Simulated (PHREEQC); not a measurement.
PHREEQC input (Pitzer model, pitzer.dat):

```
SOLUTION 1
  temp 25
  units mmol/kgw
  pH 7 charge
  S(6) 12
  Ca 12
END
```

Output:

```
Initial solution 1.

-----------------------------Solution composition------------------------------

	Elements           Molality       Moles

	Ca                1.200e-02   1.200e-02
	S(6)              1.200e-02   1.200e-02

----------------------------Description of solution----------------------------

                                       pH  =   7.051      Charge balance
                                       pe  =   4.000
    Specific Conductance (µS/cm,  25°C)  = 2555
                        Density (g/cm³)  =   0.99870
                               Volume (L)  =   1.00294
                        Activity of water  =   1.000
                 Ionic strength (mol/kgw)  =   4.800e-02
                       Mass of water (kg)  =   1.000e+00
                 Total alkalinity (eq/kg)  =   9.140e-19
                       Temperature (°C)  =  25.00
                  Electrical balance (eq)  =  -4.613e-14
 Percent error, 100*(Cat-|An|)/(Cat+|An|)  =  -0.00
                               Iterations  =   5
                         Gamma iterations  =   2
                      Osmotic coefficient  =   0.70835
                         Density of water  =   0.99704
                                  Total H  = 1.110124e+02
                                  Total O  = 5.555422e+01

----------------------------Distribution of species----------------------------

                                                    MacInnes  MacInnes
                                MacInnes       Log       Log       Log    mole V
   Species          Molality    Activity  Molality  Activity     Gamma  cm³/mol

   OH-             1.490e-07   1.137e-07    -6.827    -6.944    -0.118     -3.88
   H+              1.069e-07   8.900e-08    -6.971    -7.051    -0.080      0.00
   H2O             5.551e+01   9.997e-01     1.744    -0.000     0.000     18.07
Ca            1.200e-02
   Ca+2            1.200e-02   4.542e-03    -1.921    -2.343    -0.422    -17.63
S(6)          1.200e-02
   SO4-2           1.200e-02   4.139e-03    -1.921    -2.383    -0.462     15.33
   HSO4-           4.210e-08   3.510e-08    -7.376    -7.455    -0.079     40.45

------------------------------Saturation indices-------------------------------

  Phase               SI** log IAP   log K(298 K,   1 atm)

  Gypsum           -0.13     -4.73   -4.60  CaSO4:2H2O
  H2O(g)           -1.50     -0.00    1.50  H2O
  Portlandite     -11.04    -16.23   -5.19  Ca(OH)2

**For a gas, SI = log10(fugacity). Fugacity = pressure * phi / 1 atm.
  For ideal gases, phi = 1.
```

This is a speciation only: nothing precipitates in the calculation. Rows of some solids may be left out of the saturation table. The pe isn't typed and stays at its default of 4, so the indices of metals, sulfur and redox gases mean little.
